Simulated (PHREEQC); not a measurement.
Consider water at 15 °C with 0.0054 mol H3AsO3, 0.013 mol NaOH and 0.05 mol NaCl per kg of water. Closed to the air; pH follows from the charge balance.

All values are PHREEQC results (ion-association model, wateq4f.dat), not measurements.

Problem. The ionic strength comes out as 0.0630 mol/kgw. What activity coefficients do HAsO3-2, OH-, H2AsO3-, Na+, Cl- get?

Solution. HAsO3-2 0.43, OH- 0.80, H2AsO3- 0.81, Na+ 0.81, Cl- 0.80.

This is a speciation only: nothing precipitates in the calculation.
